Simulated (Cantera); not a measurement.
# Carbothermic reduction: PbO + CH4 + N2 + CO

A closed system holds: 1 mol PbO, 0.68 mol CH4, 0.39 mol N2, 2.3 mol CO, at 100000 Pa.

Cantera equilibrium calculation (NASA polynomials, part measured and part estimated; ideal gas, pure solids and liquids). Candidate condensed phases: C, C6H6, C7H8, C8H18, H2O, Pb, PbO, PbO2, Pb3O4; 139 gas species. Gases not in the tables: (PbO)n polymers. Kinetics and transport are ignored.

```tsv
T (°C)	log p CO	log p H2	log p Pb	log p CO2	log p N2	log p H2O	n C(graphite)	n Pb(l)
702	-0.38	-0.60	-5.04	-0.78	-1.02	-1.20	0.579	1.000
802	-0.24	-0.58	-4.12	-1.30	-1.08	-1.68	0	1.000
902	-0.23	-0.58	-3.36	-1.36	-1.08	-1.61	0	0.998
1002	-0.23	-0.59	-2.72	-1.41	-1.08	-1.55	0	0.991
1102	-0.23	-0.60	-2.18	-1.45	-1.09	-1.50	0	0.969
1202	-0.23	-0.61	-1.72	-1.49	-1.09	-1.47	0	0.907
1302	-0.24	-0.62	-1.31	-1.54	-1.11	-1.45	0	0.757
1402	-0.27	-0.66	-0.96	-1.60	-1.13	-1.46	0	0.408
1502	-0.30	-0.69	-0.76	-1.65	-1.17	-1.47	0	0
1602	-0.30	-0.69	-0.76	-1.68	-1.17	-1.46	0	0
1702	-0.30	-0.70	-0.76	-1.70	-1.17	-1.45	0	0
1802	-0.30	-0.70	-0.76	-1.72	-1.17	-1.44	0	0
1902	-0.30	-0.70	-0.76	-1.74	-1.17	-1.43	0	0
2002	-0.30	-0.71	-0.76	-1.76	-1.17	-1.42	0	0
```
log p: log10 of the partial pressure in bar; n: condensed amount in mol.

At 702 °C the condensed part is C(graphite) + Pb(l). From 802 °C to 1402 °C the condensed part is Pb(l). From 1502 °C to 2002 °C nothing is condensed.
